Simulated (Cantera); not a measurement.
# Equilibrium for silicon carbide growth: SiF₄ + CH₄ + H₂

Input: 1 mol SiF₄, 0.21 mol CH₄, a varied amount of H₂, held at 12.0 mbar.

Equilibrium computed with Cantera from the NASA thermochemical tables; the gas is ideal and each condensed phase is pure. Candidate condensed phases: C, C₆H₆, C₇H₈, C₈H₁₈, Si, SiC; 113 gas species. The tables' values for SiF₂, SiF₃ are old estimates. The numbers say what is thermodynamically allowed, not how fast it happens.

Stable condensed phases:

```
T in K \ n(H₂) in mol
          22  41  77 150 270 510 960
   2673    A   A   A   A   A   A   A
   2523    A   A   A   A   A   A   A
   2373    A   A   A   A   A   A   A
   2223    B   A   A   A   A   A   A
   2073    C   D   D   D   D   A   A
   1923    C   D   D   D   D   D   D
   1773    C   D   D   D   D   D   D
   1623    C   C   D   D   D   D   D
   1473    C   C   C   D   D   D   D
   1323    C   C   C   C   C   D   D
   1173    C   C   C   C   C   C   D
   1023    B   B   B   C   D   D   D
```

A: gas only; B: C; C: C + SiC; D: SiC.
